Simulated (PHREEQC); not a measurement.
PHREEQC input (ion-association model, phreeqc.dat):

```
SOLUTION 1
  temp 25
  units mol/kgw
  pH 7 charge
  Cl 0.164
  Cu(2) 0.082
  S(6) 0.00038
  B 6.7e-05
  C(4) 1 CO2(g) -2
END
```

Output (species under 1e-12 mol/kgw left out):

```
Initial solution 1.

-----------------------------Solution composition------------------------------

	Elements           Molality       Moles

	B                 6.700e-05   6.700e-05
	C(4)              3.272e-04   3.272e-04  Equilibrium with CO2(g)
	Cl                1.640e-01   1.640e-01
	Cu(2)             8.200e-02   8.200e-02
	S(6)              3.800e-04   3.800e-04

----------------------------Description of solution----------------------------

                                       pH  =   3.219      Charge balance
                                       pe  =   4.000
    Specific Conductance (µS/cm,  25°C)  = 14183
                        Density (g/cm³)  =   1.00705
                               Volume (L)  =   1.00400
                        Activity of water  =   0.996
                 Ionic strength (mol/kgw)  =   2.264e-01
                       Mass of water (kg)  =   1.000e+00
                 Total alkalinity (eq/kg)  =  -7.600e-04
                       Total CO2 (mol/kg)  =   3.272e-04
                       Temperature (°C)  =  25.00
                  Electrical balance (eq)  =   1.285e-12
 Percent error, 100*(Cat-|An|)/(Cat+|An|)  =   0.00
                               Iterations  =  13
                                  Total H  = 1.110134e+02
                                  Total O  = 5.550860e+01

----------------------------Distribution of species----------------------------

                                               Log       Log       Log    mole V
   Species          Molality    Activity  Molality  Activity     Gamma  cm³/mol

   H+              7.614e-04   6.036e-04    -3.118    -3.219    -0.101      0.00
   OH-             2.397e-11   1.670e-11   -10.620   -10.777    -0.157     -3.44
   H2O             5.551e+01   9.960e-01     1.744    -0.002     0.000     18.07
B             6.700e-05
   H3BO3           6.700e-05   7.059e-05    -4.174    -4.151     0.023     39.23
   H2BO3-          9.073e-11   6.729e-11   -10.042   -10.172    -0.130     (0)
C(4)          3.272e-04
   CO2             3.230e-04   3.403e-04    -3.491    -3.468     0.023     34.43
   CuHCO3+         3.836e-06   2.845e-06    -5.416    -5.546    -0.130     (0)
   HCO3-           3.381e-07   2.497e-07    -6.471    -6.603    -0.132     25.62
   CuCO3           2.248e-09   2.368e-09    -8.648    -8.626     0.023     (0)
   (CO2)2          2.017e-09   2.125e-09    -8.695    -8.673     0.023     68.87
Cl            1.640e-01
   Cl-             1.539e-01   1.087e-01    -0.813    -0.964    -0.151     18.48
   CuCl+           9.379e-03   6.650e-03    -2.028    -2.177    -0.149      1.19
   CuCl2           3.685e-04   3.882e-04    -3.434    -3.411     0.023     31.02
   CuCl3-          2.111e-07   1.497e-07    -6.675    -6.825    -0.149     (0)
   CuCl4-2         2.860e-10   8.155e-11    -9.544   -10.089    -0.545     (0)
Cu(2)         8.200e-02
   Cu+2            7.204e-02   2.273e-02    -1.142    -1.643    -0.501    -25.72
   CuCl+           9.379e-03   6.650e-03    -2.028    -2.177    -0.149      1.19
   CuCl2           3.685e-04   3.882e-04    -3.434    -3.411     0.023     31.02
   CuSO4           2.076e-04   2.187e-04    -3.683    -3.660     0.023     13.09
   CuHCO3+         3.836e-06   2.845e-06    -5.416    -5.546    -0.130     (0)
   CuOH+           5.290e-07   3.751e-07    -6.277    -6.426    -0.149     (0)
   CuCl3-          2.111e-07   1.497e-07    -6.675    -6.825    -0.149     (0)
   Cu2(OH)2+2      2.034e-07   6.155e-08    -6.692    -7.211    -0.519     (0)
   CuCO3           2.248e-09   2.368e-09    -8.648    -8.626     0.023     (0)
   Cu(OH)2         1.227e-09   1.293e-09    -8.911    -8.888     0.023     (0)
   CuCl4-2         2.860e-10   8.155e-11    -9.544   -10.089    -0.545     (0)
S(6)          3.800e-04
   CuSO4           2.076e-04   2.187e-04    -3.683    -3.660     0.023     13.09
   SO4-2           1.687e-04   4.712e-05    -3.773    -4.327    -0.554     16.19
   HSO4-           3.728e-06   2.765e-06    -5.428    -5.558    -0.130     40.68

------------------------------Saturation indices-------------------------------

  Phase               SI** log IAP   log K(298 K,   1 atm)

  CO2(g)           -2.00     -3.47   -1.47  CO2	 Pressure   0.0 atm, phi 1.000
  H2(g)           -14.49    -17.59   -3.10  H2
  H2O(g)           -1.50     -0.00    1.50  H2O
  O2(g)           -54.31    -57.21   -2.89  O2

**For a gas, SI = log10(fugacity). Fugacity = pressure * phi / 1 atm.
  For ideal gases, phi = 1.
```

This is a speciation only: nothing precipitates in the calculation. Complexes and solids missing from the database can't appear. Rows of some solids may be left out of the saturation table. The pe isn't typed and stays at its default of 4, so the indices of metals, sulfur and redox gases mean little. The printed conductance leaves out ions that have no diffusion coefficient in the database.
